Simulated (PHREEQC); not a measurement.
Part of a PHREEQC output (ion-association model, wateq4f.dat) (species under 1e-09 mol/kgw left out):

```
Initial solution 1.

-----------------------------Solution composition------------------------------

	Elements           Molality       Moles

	Cd                1.700e-02   1.700e-02
	Cl                1.330e-01   1.330e-01
	Na                9.900e-02   9.900e-02

----------------------------Description of solution----------------------------

                                       pH  =   5.669      Charge balance
                                       pe  =   4.000
                        Activity of water  =   0.996
                 Ionic strength (mol/kgw)  =   1.182e-01
                       Mass of water (kg)  =   1.000e+00
                 Total alkalinity (eq/kg)  =   2.708e-17
                       Temperature (°C)  =  47.00
                  Electrical balance (eq)  =   1.346e-16
 Percent error, 100*(Cat-|An|)/(Cat+|An|)  =   0.00
                               Iterations  =   9
                                  Total H  = 1.110124e+02
                                  Total O  = 5.550622e+01

----------------------------Distribution of species----------------------------

                                               Log       Log       Log    mole V
   Species          Molality    Activity  Molality  Activity     Gamma  cm³/mol

   H+              2.640e-06   2.145e-06    -5.578    -5.669    -0.090      0.00
   OH-             2.784e-08   2.061e-08    -7.555    -7.686    -0.130     (0)
   H2O             5.551e+01   9.961e-01     1.744    -0.002     0.000     18.21
Cd            1.700e-02
   CdCl+           1.082e-02   8.264e-03    -1.966    -2.083    -0.117     (0)
   CdCl2           3.093e-03   3.178e-03    -2.510    -2.498     0.012     (0)
   Cd+2            2.777e-03   9.446e-04    -2.556    -3.025    -0.468     (0)
   CdCl3-          3.058e-04   2.336e-04    -3.514    -3.632    -0.117     (0)
   CdOHCl          2.387e-06   2.453e-06    -5.622    -5.610     0.012     (0)
   CdOH+           2.183e-07   1.667e-07    -6.661    -6.778    -0.117     (0)
   Cd2OH+3         6.762e-09   5.975e-10    -8.170    -9.224    -1.054     (0)
Cl            1.330e-01
   Cl-             1.151e-01   8.556e-02    -0.939    -1.068    -0.129     (0)
   CdCl+           1.082e-02   8.264e-03    -1.966    -2.083    -0.117     (0)
   CdCl2           3.093e-03   3.178e-03    -2.510    -2.498     0.012     (0)
   CdCl3-          3.058e-04   2.336e-04    -3.514    -3.632    -0.117     (0)
   CdOHCl          2.387e-06   2.453e-06    -5.622    -5.610     0.012     (0)
Na            9.900e-02
   Na+             9.900e-02   7.570e-02    -1.004    -1.121    -0.117     (0)

------------------------------Saturation indices-------------------------------

  Phase               SI** log IAP   log K(320 K,   1 atm)

  Cd(gamma)       -23.70    -11.02   12.68  Cd
  Cd(OH)2          -5.34      8.31   13.65  Cd(OH)2
  Cd(OH)2(a)       -4.37      8.31   12.68  Cd(OH)2
  CdCl2            -4.26     -5.16   -0.91  CdCl2
  CdCl2:2.5H2O     -3.31     -5.16   -1.85  CdCl2:2.5H2O
  CdCl2:H2O        -3.36     -5.16   -1.80  CdCl2:H2O
  CdMetal         -23.61    -11.02   12.58  Cd
  CdOHCl           -1.57      1.57    3.15  CdOHCl
  H2(g)           -19.34    -22.58   -3.24  H2
  H2O(g)           -0.98     -0.00    0.98  H2O
  Halite           -3.82     -2.19    1.63  NaCl
  Monteponite      -4.21      8.31   12.52  CdO
  O2(g)           -37.60    -40.62   -3.02  O2

**For a gas, SI = log10(fugacity). Fugacity = pressure * phi / 1 atm.
  For ideal gases, phi = 1.
```

Task: What share of the Cd does its main species hold, and what mean charge does dissolved Cd carry?

Result: CdCl+ holds 64 % of the Cd; over all its species the charge per Cd is 0.95.

Precipitation was switched off in this run. Away from 25 °C the constants follow the database's enthalpies or fits; those with neither stay at their 25 °C values. Rows of some solids may be left out of the saturation table. The pe isn't typed and stays at its default of 4, so the indices of metals, sulfur and redox gases mean little. Solids whose constants lack an enthalpy keep their 25 °C log K in the table.
